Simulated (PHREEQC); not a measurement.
A made-up water analysis in mg/kgw, 25 °C, pH 7.58:

```
constituent         mg/kgw
------------------  ------
Na                    1660
K                     27.8
Ca                     220
Mg                     412
Cl                    3820
S(6) as SO4            232
Alkalinity as HCO3    15.2
Br                    7.76
Ba                    2.75
B                     2.74
Si as SiO2            16.1
```

Valence states are taken as typed.

All values are PHREEQC results (Pitzer model, pitzer.dat), not measurements.

**Question.** The ionic strength comes out as 0.140 mol/kgw. What activity coefficients do MgB(OH)4+, HCO3-, CO3-2, SO4-2, B(OH)4- get?

**Answer.** MgB(OH)4+ 0.75, HCO3- 0.79, CO3-2 0.24, SO4-2 0.22, B(OH)4- 0.67. Single-ion values are on the MacInnes scale.

This is a speciation only: nothing precipitates in the calculation. Examples of supersaturated solids here: Barite. Others may be too.
